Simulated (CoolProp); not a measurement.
A single-stage vapour-compression cycle with R1234yf: evaporating at 248.15 K (dew point), condensing at 315.15 K (bubble point), superheat 10 K, subcooling 0 K, compressor efficiency 0.6, no pressure losses. Each further row changes one setting.

Model: reference Helmholtz-energy equation of state, Lemmon 2022, in CoolProp.

```
case                              cooling COP  pressure ratio  discharge temperature (K)  refrigerating effect (kJ/kg)  volumetric capacity (kJ/m³)
--------------------------------  -----------  --------------  -------------------------  ----------------------------  ---------------------------
as stated                                1.44            8.72                      345.4                          97.1                          663
evaporating temperature 253.15 K         1.65            7.10                      342.9                           101                          835
condensing temperature 310.15 K          1.65            7.68                      340.0                           104                          713
subcooling 5 K                           1.55            8.72                      345.4                           104                          714
superheat 20 K                           1.49            8.72                      356.2                           106                          690
compressor efficiency 0.5                1.20            8.72                      357.6                          97.1                          663
```
